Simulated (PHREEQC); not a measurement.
Solution (25 °C): 2.7 mol KCl and 0.044 mol K2SO4 per kg of water. Closed to the air; pH follows from the charge balance.

Equilibrium calculation in PHREEQC: Pitzer model, pitzer.dat.

Q: Give the saturation index SI = log(IAP/K) of Arcanite (K2SO4), Sylvite (KCl), before anything precipitates. Which could form?

A: Arcanite -0.60; Sylvite -0.52. All of them are undersaturated.
